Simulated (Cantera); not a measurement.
**Halide evaporation, hydrolysis and transport: SrF2 + HF + H2**

Charge: 1 mol SrF2, 0.039 mol HF, 2.1 mol H2, equilibrated at 1.70 Pa.

Equilibrium computed with Cantera from the NASA thermochemical tables; the gas is ideal and each condensed phase is pure. Candidate condensed phases: Sr, SrF2; 14 gas species. Kinetics and transport are ignored.

```csv
T (K),x H2,x SrF2,x HF,x SrF,x H,n SrF2(s)
925,0.982,5.62e-11,0.0182,<1e-12,6.26e-8,1.00
1025,0.982,1.43e-8,0.0182,9.09e-12,1.05e-6,1.00
1125,0.982,1.32e-6,0.0182,6.42e-9,1.07e-5,1.000
1225,0.982,5.65e-5,0.0182,1.50e-6,7.49e-5,1.000
1325,0.980,0.00132,0.0184,0.000147,0.000393,0.997
1425,0.949,0.0191,0.0240,0.00549,0.00161,0.945
1525,0.690,0.187,0.0671,0.0477,0.00477,0.307
```
x: gas mole fraction; n: condensed amount in mol.

From 925 K to 1525 K the condensed part is SrF2(s).
